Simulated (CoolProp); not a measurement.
A single-stage vapour-compression cycle with the fluid: evaporating at 305.15 K (dew point), condensing at 343.15 K (bubble point), superheat 10 K, subcooling 2 K, compressor efficiency 0.7, no pressure losses. The same conditions are run with several fluids, on thermodynamics alone (safety and materials aside).

The numbers come from the reference Helmholtz-energy equation of state of each fluid (the fluoroketone C6F12O (FK-5-1-12): McLinden 2015; diethyl ether: Thol 2014; cis-2-butene: Lemmon 2005; 1,2-dichloroethane: Thol 2015; CF3OCH3 (HFE-143m): Akasaka 2012; n-butane: Bücker 2006) in CoolProp.

```json
[
 {"fluid": "the fluoroketone C6F12O (FK-5-1-12)", "cooling COP": "4.26", "pressure ratio": "3.69", "discharge temperature (K)": "343.2", "refrigerating effect (kJ/kg)": "61.2", "volumetric capacity (kJ/m³)": "412"},
 {"fluid": "diethyl ether", "cooling COP": "4.88", "pressure ratio": "3.32", "discharge temperature (K)": "353.4", "refrigerating effect (kJ/kg)": "290", "volumetric capacity (kJ/m³)": "792"},
 {"fluid": "cis-2-butene", "cooling COP": "4.86", "pressure ratio": "2.78", "discharge temperature (K)": "362.8", "refrigerating effect (kJ/kg)": "315", "volumetric capacity (kJ/m³)": "1930"},
 {"fluid": "1,2-dichloroethane", "cooling COP": "5.16", "pressure ratio": "4.47", "discharge temperature (K)": "385.3", "refrigerating effect (kJ/kg)": "312", "volumetric capacity (kJ/m³)": "172"},
 {"fluid": "CF3OCH3 (HFE-143m)", "cooling COP": "4.31", "pressure ratio": "2.55", "discharge temperature (K)": "359.1", "refrigerating effect (kJ/kg)": "125", "volumetric capacity (kJ/m³)": "3970"},
 {"fluid": "n-butane", "cooling COP": "4.73", "pressure ratio": "2.69", "discharge temperature (K)": "354.5", "refrigerating effect (kJ/kg)": "279", "volumetric capacity (kJ/m³)": "2020"}
]
```

The compression ends wet for: the fluoroketone C6F12O (FK-5-1-12).
